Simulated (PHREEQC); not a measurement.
Part of a PHREEQC output (ion-association model, wateq4f.dat) (species under 1e-09 mol/kgw left out):

```
Initial solution 1.

-----------------------------Solution composition------------------------------

	Elements           Molality       Moles

	Cl                6.100e-05   6.100e-05
	Mn(2)             1.100e-01   1.100e-01
	Na                6.100e-05   6.100e-05
	S(6)              1.100e-01   1.100e-01

----------------------------Description of solution----------------------------

                                       pH  =   6.432      Charge balance
                                       pe  =   4.000
                        Activity of water  =   0.997
                 Ionic strength (mol/kgw)  =   2.452e-01
                       Mass of water (kg)  =   1.000e+00
                 Total alkalinity (eq/kg)  =   2.640e-15
                       Temperature (°C)  =  20.00
                  Electrical balance (eq)  =   2.520e-10
 Percent error, 100*(Cat-|An|)/(Cat+|An|)  =   0.00
                               Iterations  =   7
                                  Total H  = 1.110124e+02
                                  Total O  = 5.594622e+01

----------------------------Distribution of species----------------------------

                                               Log       Log       Log    mole V
   Species          Molality    Activity  Molality  Activity     Gamma  cm³/mol

   H+              4.678e-07   3.701e-07    -6.330    -6.432    -0.102      0.00
   OH-             2.642e-08   1.829e-08    -7.578    -7.738    -0.160     (0)
   H2O             5.551e+01   9.971e-01     1.744    -0.001     0.000     18.05
Cl            6.100e-05
   Cl-             5.677e-05   3.964e-05    -4.246    -4.402    -0.156     (0)
   MnCl+           4.228e-06   3.075e-06    -5.374    -5.512    -0.138     (0)
Mn(2)         1.100e-01
   Mn+2            6.128e-02   1.904e-02    -1.213    -1.720    -0.508     (0)
   MnSO4           4.871e-02   5.154e-02    -1.312    -1.288     0.025     (0)
   MnCl+           4.228e-06   3.075e-06    -5.374    -5.512    -0.138     (0)
   MnOH+           1.198e-06   8.714e-07    -5.922    -6.060    -0.138     (0)
Na            6.100e-05
   Na+             5.641e-05   4.148e-05    -4.249    -4.382    -0.133     (0)
   NaSO4-          4.590e-06   3.376e-06    -5.338    -5.472    -0.133     (0)
S(6)          1.100e-01
   SO4-2           6.128e-02   1.677e-02    -1.213    -1.776    -0.563     (0)
   MnSO4           4.871e-02   5.154e-02    -1.312    -1.288     0.025     (0)
   NaSO4-          4.590e-06   3.376e-06    -5.338    -5.472    -0.133     (0)
   HSO4-           7.566e-07   5.422e-07    -6.121    -6.266    -0.145     (0)

------------------------------Saturation indices-------------------------------

  Phase               SI** log IAP   log K(293 K,   1 atm)

  Birnessite      -11.60     32.00   43.60  MnO2
  H2(g)           -20.86    -23.99   -3.13  H2
  H2O(g)           -1.64     -0.00    1.64  H2O
  Halite          -10.35     -8.78    1.57  NaCl
  Hausmannite      -8.00     54.29   62.29  Mn3O4
  Manganite        -3.77     21.57   25.34  MnOOH
  Mirabilite       -9.20    -10.55   -1.35  Na2SO4:10H2O
  MnCl2:4H2O      -13.02    -10.53    2.49  MnCl2:4H2O
  MnSO4            -6.36     -3.50    2.86  MnSO4
  Nsutite         -10.56     32.00   42.56  MnO2
  O2(g)           -43.19    -46.04   -2.85  O2
  Pyrochroite      -4.06     11.14   15.20  Mn(OH)2
  Pyrolusite      -10.19     32.00   42.19  MnO2
  Thenardite      -10.37    -10.54   -0.17  Na2SO4

**For a gas, SI = log10(fugacity). Fugacity = pressure * phi / 1 atm.
  For ideal gases, phi = 1.
```

Problem. What share of the S does its main species hold, and what mean charge does dissolved S carry?

Solution. SO4-2 holds 56 % of the S; over all its species the charge per S is -1.11.

This is a speciation only: nothing precipitates in the calculation. Rows of some solids may be left out of the saturation table. The pe isn't typed and stays at its default of 4, so the indices of metals, sulfur and redox gases mean little.
